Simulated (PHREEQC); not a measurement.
Solution (25 °C): 0.2 mol H3BO3 per kg of water. Closed to the air; pH follows from the charge balance.

Computed with PHREEQC (Pitzer model, pitzer.dat).

```csv
quantity,before,after
pH,4.70,4.46
ionic strength (mol/kgw),1.94e-5,3.31e-5
B3O3(OH)4- (mol/kgw),1.34e-5,2.79e-5
B(OH)4- (mol/kgw),5.98e-6,5.26e-6
"SI of Boric_acid,s (B(OH)3)",-0.67,-0.49
```

Which change was made?
A. diluted 2-fold with water
B. 0.0023 mol/kgw HBr added
C. H3BO3 from 0.2 to 0.4 mol/kgw
D. H3BO3 from 0.2 to 0.3 mol/kgw

D, H3BO3 from 0.2 to 0.3 mol/kgw

Precipitation was switched off in this run.
